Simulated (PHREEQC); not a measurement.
PHREEQC input (ion-association model, wateq4f.dat):

```
SOLUTION_MASTER_SPECIES
  Tma  Tma+  0  Tma  74.145  # tetramethylammonium, taken as a free cation
SOLUTION_SPECIES
  Tma+ = Tma+
    -log_k 0
    -gamma 4.0 0
SOLUTION 1
  temp 85
  units mol/kgw
  pH 7 charge
  Tma 0.003
  Si 1.6e-06
  S(6) 0.22
  Cu(2) 0.22
END
```

Output (species under 1e-10 mol/kgw left out):

```
Initial solution 1.

-----------------------------Solution composition------------------------------

	Elements           Molality       Moles

	Cu(2)             2.200e-01   2.200e-01
	S(6)              2.200e-01   2.200e-01
	Si                1.600e-06   1.600e-06
	Tma               3.000e-03   3.000e-03

----------------------------Description of solution----------------------------

                                       pH  =   4.099      Charge balance
                                       pe  =   4.000
                        Activity of water  =   0.994
                 Ionic strength (mol/kgw)  =   4.138e-01
                       Mass of water (kg)  =   1.000e+00
                 Total alkalinity (eq/kg)  =   3.000e-03
                       Temperature (°C)  =  85.00
                  Electrical balance (eq)  =   3.356e-10
 Percent error, 100*(Cat-|An|)/(Cat+|An|)  =   0.00
                               Iterations  =  15
                                  Total H  = 1.110178e+02
                                  Total O  = 5.639042e+01

----------------------------Distribution of species----------------------------

                                               Log       Log       Log    mole V
   Species          Molality    Activity  Molality  Activity     Gamma  cm³/mol

   H+              1.062e-04   7.954e-05    -3.974    -4.099    -0.125      0.00
   OH-             6.149e-09   3.784e-09    -8.211    -8.422    -0.211     (0)
   H2O             5.551e+01   9.945e-01     1.744    -0.002     0.000     18.60
Cu(2)         2.200e-01
   CuSO4           1.155e-01   1.270e-01    -0.937    -0.896     0.041     (0)
   Cu+2            1.003e-01   2.277e-02    -0.999    -1.643    -0.644     (0)
   Cu2(OH)2+2      2.096e-03   5.051e-04    -2.679    -3.297    -0.618     (0)
   CuOH+           4.496e-06   2.846e-06    -5.347    -5.546    -0.199     (0)
   Cu(OH)2         6.759e-08   7.435e-08    -7.170    -7.129     0.041     (0)
S(6)          2.200e-01
   CuSO4           1.155e-01   1.270e-01    -0.937    -0.896     0.041     (0)
   SO4-2           1.034e-01   1.935e-02    -0.985    -1.713    -0.728     (0)
   HSO4-           1.091e-03   7.083e-04    -2.962    -3.150    -0.188     (0)
Si            1.600e-06
   H4SiO4          1.600e-06   1.760e-06    -5.796    -5.755     0.041     (0)
Tma           3.000e-03
   Tma+            3.000e-03   1.899e-03    -2.523    -2.721    -0.199     (0)

------------------------------Saturation indices-------------------------------

  Phase               SI** log IAP   log K(358 K,   1 atm)

  Antlerite         1.46      9.75    8.29  Cu3(OH)4SO4
  Brochantite       0.96     16.30   15.34  Cu4(OH)6SO4
  Chalcanthite     -0.90     -3.37   -2.46  CuSO4:5H2O
  Chalcedony       -2.78     -5.75   -2.97  SiO2
  Cristobalite     -2.84     -5.75   -2.91  SiO2
  Cu(OH)2          -0.22      6.55    6.77  Cu(OH)2
  CuOCuSO4         -3.96      3.20    7.16  CuO:CuSO4
  CuSO4            -4.14     -3.36    0.78  CuSO4
  Dioptase         -4.60      0.80    5.40  CuSiO3:H2O
  H2(g)           -16.20    -19.56   -3.37  H2
  H2O(g)           -0.22     -0.00    0.22  H2O
  Langite           4.37     16.30   11.93  Cu4(OH)6SO4:H2O
  O2(g)           -34.03    -37.14   -3.11  O2
  Quartz           -2.50     -5.75   -3.24  SiO2
  Silicagel        -3.28     -5.75   -2.47  SiO2
  SiO2(a)          -3.45     -5.75   -2.30  SiO2
  Tenorite          0.81      6.55    5.75  CuO

**For a gas, SI = log10(fugacity). Fugacity = pressure * phi / 1 atm.
  For ideal gases, phi = 1.
```

Precipitation was switched off in this run. Saturation is exceeded, for instance for Tenorite (slow to form); the values hold only as long as no solid forms. Species that the database lacks are ignored. (CH3)4N+ isn't in the database: it is added as a free cation with an ion size of 4 Å. Constants without temperature data keep their 25 °C values here. Rows of some solids may be left out of the saturation table. The pe isn't typed and stays at its default of 4, so the indices of metals, sulfur and redox gases mean little. Solids whose constants lack an enthalpy keep their 25 °C log K in the table.
